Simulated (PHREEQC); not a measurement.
NH3 is added in steps, without added water, to 1 kg of water holding 0.46 mol/kgw HF, 0.00022 mol/kgw KF and 0.012 mol/kgw (NH4)2SiF6, at 25 °C. O2 is buffered at 0.21 atm. CO2 from the air is kept out. Nothing may precipitate in this run.

Base run: PHREEQC, ion-association model, wateq4f.dat. Each further column changes one thing. The table gives H4SiO4 (mol/kgw).

```csv
NH3 added (mol),base,Davies equation for every ion,metal-ligand complexes left out,database phreeqc.dat,all activity coefficients set to 1
0,1.22e-13,1.13e-13,1.22e-13,0,2.60e-13
0.1083,0,0,0,0,1.15e-14
0.2708,0,0,0,0,1.77e-14
0.3792,1.22e-13,1.19e-13,1.22e-13,6.98e-14,2.89e-13
0.5417,0.0116,0.0116,0.0116,0.0114,0.0118
0.65,0.0103,0.0105,0.0103,0.00977,0.0110
0.7583,0.00934,0.00960,0.00934,0.00855,0.0103
0.9208,0.00816,0.00849,0.00816,0.00720,0.00946
1.029,0.00753,0.00789,0.00753,0.00651,0.00896
1.192,0.00675,0.00713,0.00675,0.00569,0.00830
1.3,0.00631,0.00670,0.00631,0.00526,0.00792
```

In at least one series the solution becomes supersaturated in solids that the run did not let form, among them SiO2(a). wateq4f.dat counts part of the HF as a dimer, H2F2, which phreeqc.dat doesn't know; its constant is uncertain. SiF6-2 is the database's only silicon fluoride. phreeqc.dat and wateq4f.dat share most of their constants, so their agreement is no independent check.
